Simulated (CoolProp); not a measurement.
A single-stage vapour-compression cycle with the fluid: evaporating at 295.15 K (dew point), condensing at 320.15 K (bubble point), superheat 10 K, subcooling 8 K, compressor efficiency 0.6, no pressure losses. The same conditions are run with several fluids, on thermodynamics alone (safety and materials aside).

Model: reference Helmholtz-energy equation of state of each fluid (fluoroethane (R161): Wu 2012; carbonyl sulfide: Lemmon 2006; R1234yf: Lemmon 2022; cyclopentane: Gedanitz 2015; isobutene: Lemmon 2005; R115: Lemmon 2016), in CoolProp.

**Question.** Rank fluoroethane (R161), carbonyl sulfide, R1234yf, cyclopentane, isobutene, R115 by cooling COP, highest first.

**Answer.** cyclopentane (6.88), isobutene (6.75), R1234yf (6.47), fluoroethane (R161) (6.43), carbonyl sulfide (6.30), R115 (6.25)

```csv
fluid,pressure ratio,discharge temperature (K),refrigerating effect (kJ/kg),volumetric capacity (kJ/m³)
fluoroethane (R161),1.90,349.9,320,5980
carbonyl sulfide,1.79,362.8,234,7630
R1234yf,1.93,334.9,134,4390
cyclopentane,2.50,348.8,390,411
isobutene,2.03,338.9,338,2250
R115,1.85,332.1,85.3,5200
```
